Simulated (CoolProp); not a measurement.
The fluid at 273.42 K and 0.0933 MPa is compressed adiabatically to 0.352 MPa with isentropic efficiency 0.6. The same conditions are run with several fluids, on thermodynamics alone (safety and materials aside).

Model: reference Helmholtz-energy equation of state of each fluid (R1123: Akasaka 2020; C3F8 (R218): Lemmon 2006; hydrogen sulfide: Lemmon 2006; vinyl chloride: Thol 2022; hydrogen chloride: Thol 2018), in CoolProp.

| fluid | work (kJ/kg) | final temperature (K) | final density (kg/m³) |
|---|---|---|---|
| R1123 | 65.3 | 350.7 | 10.1 |
| C3F8 (R218) | ___ | ___ | 27.5 |
| hydrogen sulfide | ___ | 442.4 | 3.29 |
| vinyl chloride | ___ | ___ | 7.35 |
| hydrogen chloride | ___ | 481.8 | 3.22 |

Task: What belongs in the gaps?

Result: 
- C3F8 (R218), work (kJ/kg): 26.5
- C3F8 (R218), final temperature (K): 310.3
- hydrogen sulfide, work (kJ/kg): 172
- vinyl chloride, work (kJ/kg): 86.9
- vinyl chloride, final temperature (K): 372.1
- hydrogen chloride, work (kJ/kg): 166
